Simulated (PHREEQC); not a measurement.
PHREEQC input (ion-association model, phreeqc.dat):

```
SOLUTION 1
  temp 60
  units mol/kgw
  pH 7 charge
  F 0.2235
  N(-3) 0.22
  Si 9e-06
END
```

Output:

```
Initial solution 1.

-----------------------------Solution composition------------------------------

	Elements           Molality       Moles

	F                 2.235e-01   2.235e-01
	N(-3)             2.200e-01   2.200e-01
	Si                9.000e-06   9.000e-06

----------------------------Description of solution----------------------------

                                       pH  =   5.350      Charge balance
                                       pe  =   4.000
    Specific Conductance (µS/cm,  60°C)  = 41591
                        Density (g/cm³)  =   0.98749
                               Volume (L)  =   1.02099
                        Activity of water  =   0.992
                 Ionic strength (mol/kgw)  =   2.199e-01
                       Mass of water (kg)  =   1.000e+00
                 Total alkalinity (eq/kg)  =  -3.500e-03
                       Temperature (°C)  =  60.00
                  Electrical balance (eq)  =  -7.348e-16
 Percent error, 100*(Cat-|An|)/(Cat+|An|)  =  -0.00
                               Iterations  =  11
                                  Total H  = 1.118959e+02
                                  Total O  = 5.550622e+01

----------------------------Distribution of species----------------------------

                                               Log       Log       Log    mole V
   Species          Molality    Activity  Molality  Activity     Gamma  cm³/mol

   H+              5.704e-06   4.467e-06    -5.244    -5.350    -0.106      0.00
   OH-             3.138e-08   2.145e-08    -7.503    -7.669    -0.165     -3.14
   H2O             5.551e+01   9.925e-01     1.744    -0.003     0.000     18.32
F             2.235e-01
   F-              2.181e-01   1.491e-01    -0.661    -0.827    -0.165     -1.22
   HF              1.857e-03   1.953e-03    -2.731    -2.709     0.022     13.56
   HF2-            1.759e-03   1.280e-03    -2.755    -2.893    -0.138     23.18
   SiF6-2          8.994e-06   2.399e-06    -5.046    -5.620    -0.574     45.20
H(0)          1.966e-22
   H2              9.832e-23   1.034e-22   -22.007   -21.985     0.022     28.58
N(-3)         2.200e-01
   NH4+            2.198e-01   1.440e-01    -0.658    -0.842    -0.184     18.61
   NH3             1.579e-04   1.661e-04    -3.802    -3.780     0.022     24.80
O(0)          9.375e-39
   O2              4.687e-39   4.931e-39   -38.329   -38.307     0.022     32.38
Si            9.000e-06
   SiF6-2          8.994e-06   2.399e-06    -5.046    -5.620    -0.574     45.20
   H4SiO4          5.984e-09   6.294e-09    -8.223    -8.201     0.022     50.07
   H3SiO4-         7.971e-13   5.549e-13   -12.098   -12.256    -0.157     28.52
   H2SiO4-2        1.933e-19   5.394e-20   -18.714   -19.268    -0.554     (0)

------------------------------Saturation indices-------------------------------

  Phase               SI** log IAP   log K(333 K,   1 atm)

  Chalcedony       -5.01     -8.19   -3.19  SiO2
  H2(g)           -18.85    -21.99   -3.14  H2
  H2O(g)           -0.71     -0.00    0.71  H2O
  NH3(g)           -4.94     -3.78    1.16  NH3
  O2(g)           -35.24    -38.31   -3.06  O2
  Quartz           -4.68     -8.19   -3.52  SiO2
  SiO2(a)          -5.74     -8.19   -2.45  SiO2

**For a gas, SI = log10(fugacity). Fugacity = pressure * phi / 1 atm.
  For ideal gases, phi = 1.
```

Precipitation was switched off in this run. Species that the database lacks are ignored. At this temperature some constants are extrapolated from 25 °C, and those without enthalpy data are left unchanged. SiF6-2 is the database's only silicon fluoride. Rows of some solids may be left out of the saturation table. The pe isn't typed and stays at its default of 4, so the indices of metals, sulfur and redox gases mean little. Solids whose constants lack an enthalpy keep their 25 °C log K in the table.
